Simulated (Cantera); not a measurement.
An adiabatic, constant-pressure homogeneous reactor starts with C₂H₄ : O₂ : N₂ = 1 : 1.88 : 7.05 (molar parts), equivalence ratio 1.6, at 1175 K and 9000 Torr. Integrator tolerance rtol = 1e-08.

Cantera simulation using GRI-Mech 3.0 (53 species, 325 reactions); the numbers are that mechanism's predictions, not measurements. GRI-Mech 3.0 was tuned for natural gas; its chemistry of ethylene as a main component is partial and can be far from experiment. The pressure lies above the range GRI-Mech 3.0 was tuned for (to about 10 atm).

**Question.** What does this change do: initial temperature 1175 to 1600 K?

**Answer.** 
```tsv
quantity	before	after
time of steepest temperature rise	1.77 ms	2.71 µs
temperature at 7.00 s	2791 K	3062 K
equilibrium temperature	2791 K	3062 K
x(C₂H₄) at 7.00 s	<1e-12 (gas-phase equilibrium <1e-12)	<1e-12 (gas-phase equilibrium <1e-12)
x(O₂) at 7.00 s	0.000136 (gas-phase equilibrium 0.000136)	0.000841 (gas-phase equilibrium 0.000841)
x(HCN) at 7.00 s	3.59e-7 (gas-phase equilibrium 3.59e-7)	3.77e-7 (gas-phase equilibrium 3.77e-7)
x(CH₂O) at 7.00 s	4.12e-8 (gas-phase equilibrium 4.12e-8)	4.16e-8 (gas-phase equilibrium 4.16e-8)
x(CO) at 7.00 s	0.141 (gas-phase equilibrium 0.141)	0.144 (gas-phase equilibrium 0.144)
```
Above 3000 K some thermodynamic fits are extrapolated.

**Question.** What does this change do: initial temperature 1175 to 1048 K?

**Answer.** 
```tsv
quantity	before	after
time of steepest temperature rise	1.77 ms	26.8 ms
temperature at 7.00 s	2791 K	2698 K
equilibrium temperature	2791 K	2698 K
x(C₂H₄) at 7.00 s	<1e-12 (gas-phase equilibrium <1e-12)	<1e-12 (gas-phase equilibrium <1e-12)
x(O₂) at 7.00 s	0.000136 (gas-phase equilibrium 0.000136)	6.40e-5 (gas-phase equilibrium 6.40e-5)
x(HCN) at 7.00 s	3.59e-7 (gas-phase equilibrium 3.59e-7)	3.62e-7 (gas-phase equilibrium 3.62e-7)
x(CH₂O) at 7.00 s	4.12e-8 (gas-phase equilibrium 4.12e-8)	4.14e-8 (gas-phase equilibrium 4.14e-8)
x(CO) at 7.00 s	0.141 (gas-phase equilibrium 0.141)	0.141 (gas-phase equilibrium 0.141)
```

**Question.** What does this change do: N2 7.05 to 13 parts?

**Answer.** 
```
quantity                                                              before                                    after
---------------------------------  -----------------------------------------  ---------------------------------------
time of steepest temperature rise                                    1.77 ms                                  2.32 ms
temperature at 7.00 s                                                 2791 K                                   2310 K
equilibrium temperature                                               2791 K                                   2310 K
x(C₂H₄) at 7.00 s                      <1e-12 (gas-phase equilibrium <1e-12)    <1e-12 (gas-phase equilibrium <1e-12)
x(O₂) at 7.00 s                    0.000136 (gas-phase equilibrium 0.000136)  1.28e-6 (gas-phase equilibrium 1.28e-6)
x(HCN) at 7.00 s                     3.59e-7 (gas-phase equilibrium 3.59e-7)  2.29e-7 (gas-phase equilibrium 2.29e-7)
x(CH₂O) at 7.00 s                    4.12e-8 (gas-phase equilibrium 4.12e-8)  1.81e-8 (gas-phase equilibrium 1.81e-8)
x(CO) at 7.00 s                          0.141 (gas-phase equilibrium 0.141)    0.0894 (gas-phase equilibrium 0.0894)
```
